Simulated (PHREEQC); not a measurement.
0.48 g of hydrous ferric oxide (600 m²/g; 0.2 weak and 0.005 strong sites per Fe, Dzombak-Morel constants, diffuse double layer) in 1 kg of water with 0.001 mol/kgw of an inert sodium salt and 0.00013 mol/kgw CdCl2, 0.0019 mol/kgw CuSO4 and 3.8e-05 mol/kgw NaF, at 25 °C; the pH is set by adding NaOH or the inert anion's acid. Oxygen alone is held at its pressure in air (log pO2 = -0.68). CO2 from the air is kept out. Precipitation was switched off in this run.

The series has 17 steps of pH, from 3 to 11.

All values are PHREEQC results (ion-association model, wateq4f.dat), not measurements.

Problem. Near which pH is half of the Cd sorbed, and on which side is more sorbed?

Solution. Near pH 8.9, with more sorbed at higher pH.

Problem. At which pH does the surface charge pass through zero?

Solution. Near pH 10.3.

Along this series the solution becomes supersaturated in solids that the run did not let form, among them Tenorite, Brochantite, Antlerite, Atacamite, Cd(OH)2. Species that the database lacks are ignored. The database's constant for dissolved Cu(OH)2 is higher than later reviews accept. The oxide is taken as insoluble; below pH 4 it would dissolve.
